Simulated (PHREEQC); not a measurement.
Part of a PHREEQC output (ion-association model, wateq4f.dat) (species under 1e-09 mol/kgw left out):

```
Initial solution 1.

-----------------------------Solution composition------------------------------

	Elements           Molality       Moles

	Cu(2)             3.300e-03   3.300e-03
	S(6)              3.300e-03   3.300e-03

----------------------------Description of solution----------------------------

                                       pH  =   5.098      Charge balance
                                       pe  =   4.000
                        Activity of water  =   1.000
                 Ionic strength (mol/kgw)  =   1.065e-02
                       Mass of water (kg)  =   1.000e+00
                 Total alkalinity (eq/kg)  =   1.663e-11
                       Temperature (°C)  =  25.00
                  Electrical balance (eq)  =   2.573e-11
 Percent error, 100*(Cat-|An|)/(Cat+|An|)  =   0.00
                               Iterations  =   9
                                  Total H  = 1.110125e+02
                                  Total O  = 5.551943e+01

----------------------------Distribution of species----------------------------

                                               Log       Log       Log    mole V
   Species          Molality    Activity  Molality  Activity     Gamma  cm³/mol

   H+              8.751e-06   7.975e-06    -5.058    -5.098    -0.040      0.00
   OH-             1.399e-09   1.255e-09    -8.854    -8.901    -0.047     (0)
   H2O             5.551e+01   9.999e-01     1.744    -0.000     0.000     18.07
Cu(2)         3.300e-03
   Cu+2            2.655e-03   1.775e-03    -2.576    -2.751    -0.175     (0)
   CuSO4           6.353e-04   6.369e-04    -3.197    -3.196     0.001     (0)
   Cu2(OH)2+2      3.312e-06   2.167e-06    -5.480    -5.664    -0.184     (0)
   CuOH+           2.476e-06   2.225e-06    -5.606    -5.653    -0.046     (0)
   Cu(OH)2         5.815e-07   5.829e-07    -6.235    -6.234     0.001     (0)
S(6)          3.300e-03
   SO4-2           2.663e-03   1.758e-03    -2.575    -2.755    -0.180     (0)
   CuSO4           6.353e-04   6.369e-04    -3.197    -3.196     0.001     (0)
   HSO4-           1.514e-06   1.363e-06    -5.820    -5.866    -0.046     (0)

------------------------------Saturation indices-------------------------------

  Phase               SI** log IAP   log K(298 K,   1 atm)

  Antlerite         1.10      9.39    8.29  Cu3(OH)4SO4
  Brochantite       1.49     16.83   15.34  Cu4(OH)6SO4
  Chalcanthite     -2.87     -5.51   -2.64  CuSO4:5H2O
  Cu(OH)2          -1.19      7.45    8.64  Cu(OH)2
  CuOCuSO4         -9.59      1.94   11.53  CuO:CuSO4
  CuSO4            -8.52     -5.51    3.01  CuSO4
  H2(g)           -18.20    -21.35   -3.15  H2
  H2O(g)           -1.51     -0.00    1.51  H2O
  Langite           0.04     16.83   16.79  Cu4(OH)6SO4:H2O
  O2(g)           -46.79    -49.69   -2.89  O2
  Tenorite         -0.17      7.45    7.62  CuO

**For a gas, SI = log10(fugacity). Fugacity = pressure * phi / 1 atm.
  For ideal gases, phi = 1.
```

Task: What share of the S does its main species hold, and what mean charge does dissolved S carry?

Result: SO4-2 holds 81 % of the S; over all its species the charge per S is -1.61.

This is a speciation only: nothing precipitates in the calculation. Examples of supersaturated solids here: Brochantite, Antlerite. Others may be too. Rows of some solids may be left out of the saturation table. The pe isn't typed and stays at its default of 4, so the indices of metals, sulfur and redox gases mean little.
